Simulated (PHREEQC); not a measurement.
Part of a PHREEQC output (ion-association model, phreeqc.dat) (species under 1e-09 mol/kgw left out):

```
Initial solution 1.

-----------------------------Solution composition------------------------------

	Elements           Molality       Moles

	K                 2.800e-01   2.800e-01
	S(6)              2.800e-01   2.800e-01

----------------------------Description of solution----------------------------

                                       pH  =   1.113      Charge balance
                                       pe  =   4.000
    Specific Conductance (µS/cm,  30°C)  = 58063
                        Density (g/cm³)  =   1.02133
                               Volume (L)  =   1.01645
                        Activity of water  =   0.989
                 Ionic strength (mol/kgw)  =   4.242e-01
                       Mass of water (kg)  =   1.000e+00
                 Total alkalinity (eq/kg)  =  -2.800e-01
                       Temperature (°C)  =  30.00
                  Electrical balance (eq)  =   5.311e-12
 Percent error, 100*(Cat-|An|)/(Cat+|An|)  =   0.00
                               Iterations  =   8
                                  Total H  = 1.112924e+02
                                  Total O  = 5.662622e+01

----------------------------Distribution of species----------------------------

                                               Log       Log       Log    mole V
   Species          Molality    Activity  Molality  Activity     Gamma  cm³/mol

   H+              1.003e-01   7.706e-02    -0.999    -1.113    -0.114      0.00
   H2O             5.551e+01   9.893e-01     1.744    -0.005     0.000     18.09
K             2.800e-01
   K+              2.518e-01   1.645e-01    -0.599    -0.784    -0.185      9.66
   KSO4-           2.816e-02   1.969e-02    -1.550    -1.706    -0.155     34.82
S(6)          2.800e-01
   HSO4-           1.797e-01   1.310e-01    -0.745    -0.883    -0.137     41.15
   SO4-2           7.211e-02   1.564e-02    -1.142    -1.806    -0.664     17.52
   KSO4-           2.816e-02   1.969e-02    -1.550    -1.706    -0.155     34.82

------------------------------Saturation indices-------------------------------

  Phase               SI** log IAP   log K(303 K,   1 atm)

  H2(g)           -10.29    -13.40   -3.11  H2
  H2O(g)           -1.38     -0.00    1.38  H2O
  O2(g)           -61.08    -64.01   -2.93  O2

**For a gas, SI = log10(fugacity). Fugacity = pressure * phi / 1 atm.
  For ideal gases, phi = 1.
```

Task: What share of the K does its main species hold, and what mean charge does dissolved K carry?

Result: K+ holds 90 % of the K; over all its species the charge per K is 0.80.

No solid was allowed to form. Rows of some solids may be left out of the saturation table. The pe isn't typed and stays at its default of 4, so the indices of metals, sulfur and redox gases mean little.
